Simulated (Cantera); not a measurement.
Charge: 1 mol FeS₂, 5.6 mol O₂, 0.12 mol CO₂.

These are equilibrium values from Cantera (NASA tables, ideal gas, pure condensed phases), not measurements of a reactor. Candidate condensed phases: C, Fe, Fe(CO)₅, FeO, FeS, FeSO₄, FeS₂, Fe₂O₃, Fe₂(SO₄)₃, Fe₃O₄, S; 25 gas species. Equilibrium is a limit: real reactors are often held back by kinetics, nucleation or transport.

Stable condensed phases, one row left out:

```
T in K \ P in Pa
            1000    3500   13000   45000  160000  560000 2000000
   1773        A       A       A       A       A       B       B
   1698        A       A       A       A       B       B       B
   1548        A       B       B       B       B       B       B
   1473        B       B       B       B       B       B       B
   1398        B       B       B       B       B       B       B
   1323        B       B       B       B       B       B       B
   1248        B       B       B       B       B       B       B
   1173        B       B       B       B       B       B       B
   1098        B       B       B       B       B       B       C
   1023        B       B       B       B       B       C       C
    948        B       B       B       D       C       C       C
    873        B       B       C       C       C       C       C
    798        C       C       C       C       C       C       C
```

A: Fe₃O₄; B: Fe₂O₃; C: Fe₂(SO₄)₃; D: Fe₂O₃ + Fe₂(SO₄)₃.

Question: Give the row for 1623 K.

Answer: 1000: Fe₃O₄; 3500: Fe₃O₄; 13000: Fe₃O₄; 45000: Fe₂O₃; 160000: Fe₂O₃; 560000: Fe₂O₃; 2000000: Fe₂O₃.
